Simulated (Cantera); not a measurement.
An adiabatic, constant-pressure homogeneous reactor starts with C3H8 : O2 : N2 = 2.5 : 3.85 : 14.5 (molar parts), equivalence ratio 3.2, at 1800 K and 1050 Torr.

Cantera simulation using GRI-Mech 3.0 (53 species, 325 reactions); the numbers are that mechanism's predictions, not measurements. GRI-Mech 3.0 was tuned for natural gas; its chemistry of propane as a main component is partial and can be far from experiment.

x: mole fraction; the columns are a selection and need not sum to one.

```csv
t (s),T (K),x C3H8,x O2,x CH2CO,x H2O2,x C2H4,x C2H6,x CH2
1.00e-6,1750,0.107,0.181,?,2.33e-5,0.00766,0.000269,8.51e-6
5.01e-6,1733,0.0508,0.150,?,4.42e-5,0.0549,0.00674,3.08e-5
2.51e-5,2345,1.35e-8,0.00379,?,1.40e-7,0.000530,1.11e-5,0.000194
0.000126,2370,4.01e-10,3.54e-7,?,3.80e-10,5.59e-5,8.68e-7,4.74e-5
0.000632,2343,8.94e-11,1.01e-7,?,1.03e-10,2.42e-5,3.50e-7,2.26e-5
0.00317,2317,4.47e-12,1.40e-8,?,1.30e-11,5.82e-6,5.14e-8,6.60e-6
0.0159,2305,<1e-12,2.09e-9,?,1.87e-12,5.53e-7,1.65e-9,1.05e-6
0.0796,2303,<1e-12,1.16e-9,9.77e-10,1.04e-12,1.97e-10,<1e-12,6.50e-9
0.399,2303,<1e-12,1.06e-9,4.62e-11,<1e-12,1.20e-12,<1e-12,3.17e-10
2.00,2303,<1e-12,1.05e-9,1.76e-11,<1e-12,<1e-12,<1e-12,1.20e-10
```

Task: Fill in the missing entries.

Result: 
- 1.00e-6, x CH2CO: 1.28e-5
- 5.01e-6, x CH2CO: 0.00204
- 2.51e-5, x CH2CO: 0.000298
- 0.000126, x CH2CO: 8.66e-5
- 0.000632, x CH2CO: 2.73e-5
- 0.00317, x CH2CO: 3.77e-6
- 0.0159, x CH2CO: 2.76e-7
